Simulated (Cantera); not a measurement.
## Ignition delay

Mixture: C2H4 : O2 : N2 = 1 : 3.37 : 12.7 (molar parts), equivalence ratio 0.89, at 7.60 bar, adiabatic and at constant volume. Ignition delay is the time to a rise of 400 K.

Detailed kinetics in Cantera: GRI-Mech 3.0 (53 species, 325 reactions). GRI-Mech 3.0 was tuned for natural gas; its chemistry of ethylene as a main component is partial and can be far from experiment.

| T0 (K) | delay (ms) |
|---|---|
| 1250 | 0.258 |
| 1350 | 0.0324 |
| 1450 | 0.00928 |
| 1550 | 0.00469 |
| 1650 | 0.00293 |
| 1750 | 0.00204 |
| 1850 | 0.00151 |

```
Item                                                   Result
--------------------------------------------------  ---------
apparent activation energy between 1650 and 1850 K  85 kJ/mol
```
